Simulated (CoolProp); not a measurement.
A single-stage vapour-compression cycle with the fluid: evaporating at 296.15 K (dew point), condensing at 355.15 K (bubble point), superheat 5 K, subcooling 8 K, compressor efficiency 0.7, no pressure losses. The same conditions are run with several fluids, on thermodynamics alone (safety and materials aside).

Model: reference Helmholtz-energy equation of state of each fluid (propylene: Lemmon 2013; R1234yf: Lemmon 2022; R1233zd(E): Akasaka 2022; R134a: Tillner-Roth 1994; diethyl ether: Thol 2014; n-butane: Bücker 2006), in CoolProp.

```
fluid          cooling COP  pressure ratio  discharge temperature (K)  refrigerating effect (kJ/kg)  volumetric capacity (kJ/m³)
-------------  -----------  --------------  -------------------------  ----------------------------  ---------------------------
propylene             2.24            3.52                      380.9                           196                         4400
R1234yf               2.15            4.07                      365.0                          74.6                         2590
R1233zd(E)            2.83            5.70                      367.2                           133                          877
R134a                 2.41            4.38                      374.7                           106                         3130
diethyl ether         2.84            6.40                      359.8                           253                          512
n-butane              2.72            4.62                      361.9                           240                         1370
```
